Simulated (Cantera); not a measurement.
A Cantera script and its output.

```python
import numpy as np
import cantera as ct

gas = ct.Solution("gri30.yaml")
gas.TPX = 1525, 550000, {'C2H4': 1, 'O2': 3.9, 'N2': 14.6}
reactor = ct.IdealGasConstPressureReactor(gas, energy="on", clone=False)
net = ct.ReactorNet([reactor])
net.rtol, net.atol = 1e-08, 1e-16
show = ['C2H4', 'O2', 'CO2', 'O', 'CH4']
times = np.geomspace(2e-06, 9, 14)

steps = ct.SolutionArray(gas, extra=["t"])
rows = []
print(f"{'t/s':>10s}{'T/K':>9s}{'P/Pa':>11s}" + "".join(f"{s:>11s}" for s in show))
for t in times:
    while net.time < t:
        t_next = net.step()
        steps.append(gas.state, t=t_next)
    rows.append([np.interp(t, steps.t, y) for y in (steps.T, steps.P, *steps(*show).X.T)])
    print(f"{t:10.3e}{rows[-1][0]:9.1f}{rows[-1][1]:11.4g}" + "".join(f"{x:11.3e}" for x in rows[-1][2:]))
rate = np.gradient(steps.T, steps.t)
print("integrator steps:", len(steps.t))
if steps.T.max() > steps.T[0] + 200:
    print(f"time of steepest temperature rise: {steps.t[rate.argmax()]:.4e} s")
gas.TPX = 1525, 550000, {'C2H4': 1, 'O2': 3.9, 'N2': 14.6}
gas.equilibrate("HP")
print(f"equilibrium (HP): T = {gas.T:.1f} K  " + "  ".join(f"{s} {gas[s].X[0]:.3e}" for s in show))
```

Result:

```
       t/s      T/K       P/Pa       C2H4         O2        CO2          O        CH4
 2.000e-06   1525.0    5.5e+05  5.128e-02  2.000e-01  5.791e-11  4.465e-08  8.189e-09
 6.499e-06   1624.7    5.5e+05  3.724e-02  1.822e-01  6.908e-04  3.738e-04  4.112e-04
 2.112e-05   2736.3    5.5e+05  1.101e-23  5.624e-02  6.442e-02  1.023e-02  5.566e-16
 6.861e-05   2854.5    5.5e+05  6.029e-24  5.239e-02  7.357e-02  6.633e-03  5.674e-16
 2.229e-04   2848.3    5.5e+05  6.041e-24  4.987e-02  7.377e-02  6.278e-03  5.774e-16
 7.244e-04   2838.6    5.5e+05  6.089e-24  4.650e-02  7.393e-02  5.835e-03  5.912e-16
 2.354e-03   2836.0    5.5e+05  6.103e-24  4.563e-02  7.396e-02  5.723e-03  5.950e-16
 7.648e-03   2836.0    5.5e+05  6.103e-24  4.563e-02  7.396e-02  5.722e-03  5.951e-16
 2.485e-02   2836.0    5.5e+05  6.103e-24  4.563e-02  7.396e-02  5.722e-03  5.951e-16
 8.074e-02   2836.0    5.5e+05  6.103e-24  4.563e-02  7.396e-02  5.722e-03  5.951e-16
 2.624e-01   2836.0    5.5e+05  6.103e-24  4.563e-02  7.396e-02  5.722e-03  5.951e-16
 8.525e-01   2836.0    5.5e+05  6.103e-24  4.563e-02  7.396e-02  5.722e-03  5.951e-16
 2.770e+00   2836.0    5.5e+05  6.103e-24  4.563e-02  7.396e-02  5.722e-03  5.951e-16
 9.000e+00   2836.0    5.5e+05  6.103e-24  4.563e-02  7.396e-02  5.722e-03  5.951e-16
integrator steps: 1678
time of steepest temperature rise: 8.0107e-06 s
equilibrium (HP): T = 2836.0 K  C2H4 7.027e-24  O2 4.563e-02  CO2 7.396e-02  O 5.722e-03  CH4 8.199e-16
```

Computed with Cantera and GRI-Mech 3.0 (53 species, 325 reactions). GRI-Mech 3.0 was tuned for natural gas; its chemistry of ethylene as a main component is partial and can be far from experiment.
